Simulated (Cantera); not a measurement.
Cantera run, input and output.

```python
import numpy as np
import cantera as ct

gas = ct.Solution("gri30.yaml")
gas.TPX = 748, 750000, {'CH4': 1, 'O2': 4.55, 'N2': 17.1, 'CO2': 4.7}
inlet = ct.Reservoir(gas, clone=True)
gas.equilibrate("HP")  # start burning
reactor = ct.IdealGasConstPressureReactor(gas, energy="on", clone=False)
exhaust = ct.Reservoir(gas, clone=True)
tau = [0.087, 0.037, 0.016, 0.0067, 0.0029, 0.0012, 0.00052, 0.00022, 9.5e-05, 4e-05, 1.7e-05, 7.3e-06, 3.1e-06][0]
for a, b in ((inlet, reactor), (reactor, exhaust)):
    ct.MassFlowController(a, b, mdot=lambda t: reactor.mass / tau)
net = ct.ReactorNet([reactor])
show = ['CH4', 'O2', 'CO2', 'CH3', 'H2O2', 'CH2O']

rows = []
print(f"{'tau/s':>10s}{'T/K':>9s}" + "".join(f"{s:>11s}" for s in show))
for tau in [0.087, 0.037, 0.016, 0.0067, 0.0029, 0.0012, 0.00052, 0.00022, 9.5e-05, 4e-05, 1.7e-05, 7.3e-06, 3.1e-06]:
    net.initial_time = 0.0
    net.advance(30 * tau)
    before = gas.X
    net.advance(40 * tau)
    drift = np.max(np.abs(gas.X - before) / (gas.X + 1e-9))
    rows.append([gas.T, *gas[show].X, drift])
    print(f"{tau:10.3e}{gas.T:9.1f}" + "".join(f"{x:11.3e}" for x in gas[show].X))
```

Result:

```
     tau/s      T/K        CH4         O2        CO2        CH3       H2O2       CH2O
 8.700e-02   1500.5  2.907e-05  9.343e-02  2.080e-01  2.774e-06  7.331e-08  2.794e-06
 3.700e-02   1497.2  6.085e-05  9.367e-02  2.076e-01  5.516e-06  1.226e-07  6.050e-06
 1.600e-02   1489.9  1.312e-04  9.420e-02  2.066e-01  1.051e-05  2.363e-07  1.367e-05
 6.700e-03   1470.8  3.252e-04  9.558e-02  2.041e-01  1.988e-05  6.252e-07  3.593e-05
 2.900e-03   1401.4  1.299e-03  1.008e-01  1.959e-01  3.651e-05  3.762e-06  1.469e-04
 1.200e-03    748.0  3.656e-02  1.664e-01  1.718e-01  2.392e-12  6.518e-15  1.569e-13
 5.200e-04    748.0  3.656e-02  1.664e-01  1.718e-01  1.034e-12  1.225e-15  2.939e-14
 2.200e-04    748.0  3.656e-02  1.664e-01  1.718e-01  4.370e-13  2.191e-16  5.248e-15
 9.500e-05    748.0  3.656e-02  1.664e-01  1.718e-01  1.887e-13  4.091e-17  9.791e-16
 4.000e-05    748.0  3.656e-02  1.664e-01  1.718e-01  7.943e-14  7.255e-18  1.735e-16
 1.700e-05    748.0  3.656e-02  1.664e-01  1.718e-01  3.375e-14  1.310e-18  3.132e-17
 7.300e-06    748.0  3.656e-02  1.664e-01  1.718e-01  1.449e-14  2.415e-19  5.766e-18
 3.100e-06    748.0  3.656e-02  1.664e-01  1.718e-01  6.152e-15  4.346e-20  1.035e-18
```

Detailed kinetics in Cantera: GRI-Mech 3.0 (53 species, 325 reactions).
